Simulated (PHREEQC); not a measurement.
PHREEQC input (ion-association model, phreeqc.dat):

```
SOLUTION 1
  temp 25
  units mol/kgw
  pH 7 charge
  P 0.059
  Na 0.084
  C(4) 0.0125
  Cl 6.2e-05
  K 6.2e-05
END
```

Output (species under 1e-12 mol/kgw left out):

```
Initial solution 1.

-----------------------------Solution composition------------------------------

	Elements           Molality       Moles

	C(4)              1.250e-02   1.250e-02
	Cl                6.200e-05   6.200e-05
	K                 6.200e-05   6.200e-05
	Na                8.400e-02   8.400e-02
	P                 5.900e-02   5.900e-02

----------------------------Description of solution----------------------------

                                       pH  =   6.470      Charge balance
                                       pe  =   4.000
    Specific Conductance (µS/cm,  25°C)  = 6015
                        Density (g/cm³)  =   1.00351
                               Volume (L)  =   1.00480
                        Activity of water  =   0.997
                 Ionic strength (mol/kgw)  =   9.894e-02
                       Mass of water (kg)  =   1.000e+00
                 Total alkalinity (eq/kg)  =   2.500e-02
                       Total CO2 (mol/kg)  =   1.250e-02
                       Temperature (°C)  =  25.00
                  Electrical balance (eq)  =   5.075e-10
 Percent error, 100*(Cat-|An|)/(Cat+|An|)  =   0.00
                               Iterations  =  10
                                  Total H  = 1.111213e+02
                                  Total O  = 5.577517e+01

----------------------------Distribution of species----------------------------

                                               Log       Log       Log    mole V
   Species          Molality    Activity  Molality  Activity     Gamma  cm³/mol

   H+              4.101e-07   3.387e-07    -6.387    -6.470    -0.083      0.00
   OH-             3.910e-08   2.981e-08    -7.408    -7.526    -0.118     -3.73
   H2O             5.551e+01   9.974e-01     1.744    -0.001     0.000     18.07
C(4)          1.250e-02
   HCO3-           7.728e-03   6.097e-03    -2.112    -2.215    -0.103     25.18
   CO2             4.550e-03   4.655e-03    -2.342    -2.332     0.010     34.43
   NaHCO3          2.180e-04   2.231e-04    -3.661    -3.652     0.010      1.80
   CO3-2           2.179e-06   8.442e-07    -5.662    -6.074    -0.412     -4.16
   NaCO3-          1.308e-06   1.023e-06    -5.883    -5.990    -0.107     -0.30
   (CO2)2          3.887e-07   3.977e-07    -6.410    -6.400     0.010     68.87
Cl            6.200e-05
   Cl-             6.200e-05   4.758e-05    -4.208    -4.323    -0.115     18.34
K             6.200e-05
   K+              6.130e-05   4.689e-05    -4.213    -4.329    -0.116      9.24
   KHPO4-          7.031e-07   5.547e-07    -6.153    -6.256    -0.103     38.49
Na            8.400e-02
   Na+             8.281e-02   6.506e-02    -1.082    -1.187    -0.105     -1.09
   NaHPO4-         9.756e-04   7.696e-04    -3.011    -3.114    -0.103     40.63
   NaHCO3          2.180e-04   2.231e-04    -3.661    -3.652     0.010      1.80
   NaCO3-          1.308e-06   1.023e-06    -5.883    -5.990    -0.107     -0.30
P             5.900e-02
   H2PO4-          4.195e-02   3.309e-02    -1.377    -1.480    -0.103     33.59
   HPO4-2          1.607e-02   6.067e-03    -1.794    -2.217    -0.423      7.78
   NaHPO4-         9.756e-04   7.696e-04    -3.011    -3.114    -0.103     40.63
   H3PO4           1.613e-06   1.650e-06    -5.792    -5.782     0.010     47.41
   KHPO4-          7.031e-07   5.547e-07    -6.153    -6.256    -0.103     38.49
   PO4-3           8.488e-08   8.076e-09    -7.071    -8.093    -1.022    -20.93

------------------------------Saturation indices-------------------------------

  Phase               SI** log IAP   log K(298 K,   1 atm)

  CO2(g)           -0.86     -2.33   -1.47  CO2
  H2(g)           -20.99    -24.09   -3.10  H2
  H2O(g)           -1.50     -0.00    1.50  H2O
  Halite           -7.08     -5.51    1.57  NaCl
  O2(g)           -41.31    -44.20   -2.89  O2
  Sylvite          -9.55     -8.65    0.90  KCl

**For a gas, SI = log10(fugacity). Fugacity = pressure * phi / 1 atm.
  For ideal gases, phi = 1.
```

Precipitation was switched off in this run. Species that the database lacks are ignored. Rows of some solids may be left out of the saturation table. The pe isn't typed and stays at its default of 4, so the indices of metals, sulfur and redox gases mean little.
